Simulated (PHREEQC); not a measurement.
Part of a PHREEQC output (ion-association model, phreeqc.dat) (species under 1e-09 mol/kgw left out):

```
Initial solution 1.

-----------------------------Solution composition------------------------------

	Elements           Molality       Moles

	Cl                1.260e-01   1.260e-01
	Cu(2)             4.900e-03   4.900e-03
	Mn(2)             4.200e-03   4.200e-03
	S(6)              9.100e-03   9.100e-03

----------------------------Description of solution----------------------------

                                       pH  =   1.015      Charge balance
                                       pe  =   4.000
    Specific Conductance (µS/cm,  20°C)  = 37818
                        Density (g/cm³)  =   1.00179
                               Volume (L)  =   1.00422
                        Activity of water  =   0.996
                 Ionic strength (mol/kgw)  =   1.452e-01
                       Mass of water (kg)  =   1.000e+00
                 Total alkalinity (eq/kg)  =  -1.260e-01
                       Temperature (°C)  =  20.00
                  Electrical balance (eq)  =  -2.311e-13
 Percent error, 100*(Cat-|An|)/(Cat+|An|)  =  -0.00
                               Iterations  =   8
                                  Total H  = 1.111384e+02
                                  Total O  = 5.554262e+01

----------------------------Distribution of species----------------------------

                                               Log       Log       Log    mole V
   Species          Molality    Activity  Molality  Activity     Gamma  cm³/mol

   H+              1.191e-01   9.664e-02    -0.924    -1.015    -0.091      0.00
   H2O             5.551e+01   9.955e-01     1.744    -0.002     0.000     18.05
Cl            1.260e-01
   Cl-             1.249e-01   9.257e-02    -0.903    -1.034    -0.130     18.22
   MnCl+           6.182e-04   4.704e-04    -3.209    -3.328    -0.119     -4.26
   CuCl+           4.065e-04   3.024e-04    -3.391    -3.519    -0.129      2.40
   MnCl2           1.838e-05   1.901e-05    -4.736    -4.721     0.015     92.48
   CuCl2           1.376e-05   1.423e-05    -4.861    -4.847     0.015     24.79
   MnCl3-          6.368e-07   4.846e-07    -6.196    -6.315    -0.119     44.19
   CuCl3-          5.740e-09   4.270e-09    -8.241    -8.370    -0.129     (0)
Cu(2)         4.900e-03
   Cu+2            4.295e-03   1.557e-03    -2.367    -2.808    -0.441    -25.84
   CuCl+           4.065e-04   3.024e-04    -3.391    -3.519    -0.129      2.40
   CuSO4           1.852e-04   1.915e-04    -3.732    -3.718     0.015     12.42
   CuCl2           1.376e-05   1.423e-05    -4.861    -4.847     0.015     24.79
   CuCl3-          5.740e-09   4.270e-09    -8.241    -8.370    -0.129     (0)
Mn(2)         4.200e-03
   Mn+2            3.441e-03   1.247e-03    -2.463    -2.904    -0.441    -17.94
   MnCl+           6.182e-04   4.704e-04    -3.209    -3.328    -0.119     -4.26
   MnSO4           1.215e-04   1.256e-04    -3.915    -3.901     0.015     24.92
   MnCl2           1.838e-05   1.901e-05    -4.736    -4.721     0.015     92.48
   MnCl3-          6.368e-07   4.846e-07    -6.196    -6.315    -0.119     44.19
S(6)          9.100e-03
   HSO4-           6.907e-03   5.269e-03    -2.161    -2.278    -0.118     40.21
   SO4-2           1.886e-03   6.241e-04    -2.724    -3.205    -0.480     15.06
   CuSO4           1.852e-04   1.915e-04    -3.732    -3.718     0.015     12.42
   MnSO4           1.215e-04   1.256e-04    -3.915    -3.901     0.015     24.92

------------------------------Saturation indices-------------------------------

  Phase               SI** log IAP   log K(293 K,   1 atm)

  H2(g)           -10.07    -13.16   -3.09  H2
  H2O(g)           -1.64     -0.00    1.63  H2O
  Hausmannite     -54.89      7.40   62.29  Mn3O4
  Manganite       -21.20      4.14   25.34  MnOOH
  O2(g)           -64.86    -67.71   -2.85  O2
  Pyrochroite     -16.08     -0.88   15.20  Mn(OH)2
  Pyrolusite      -33.04      9.15   42.19  MnO2:H2O

**For a gas, SI = log10(fugacity). Fugacity = pressure * phi / 1 atm.
  For ideal gases, phi = 1.
```

Question: What share of the S does its main species hold, and what mean charge does dissolved S carry?

Answer: HSO4- holds 76 % of the S; over all its species the charge per S is -1.17.

No solid was allowed to form. Rows of some solids may be left out of the saturation table. The pe isn't typed and stays at its default of 4, so the indices of metals, sulfur and redox gases mean little.
